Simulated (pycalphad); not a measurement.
Invariant reactions of C-Ti

Computed with pycalphad from the COST 507 light-alloy database (1999), at 1 atm. The database dates from 1999; later assessments differ in places, in temperatures and in the compounds included. Diffusion is slow at the low end, where real alloys seldom reach equilibrium.

```tsv
type	reaction on cooling	T (°C)	Ti in phase 1 (at.%)	Ti in phase 2 (at.%)	Ti in phase 3 (at.%)
eutectic	LIQUID → GRAPHITE + FCC_A1	2770.9	none	34.9	51.5
peritectoid	FCC_A1 + BCC_A2 → HCP_A3	916.8	65.5	98.4	99.63
```

Phases 1 to 3 are ordered by rising Ti content. The map covers 227 °C to 3027 °C; reactions that its mapper missed or could not classify are not listed.

FCC_A1 is fcc; BCC_A2 is bcc; HCP_A3 is hcp. An entry "none" or "no" means that the model of the phase leaves that element out. The fcc model also describes the rock-salt carbide or nitride (TiC, TiN, HfC).
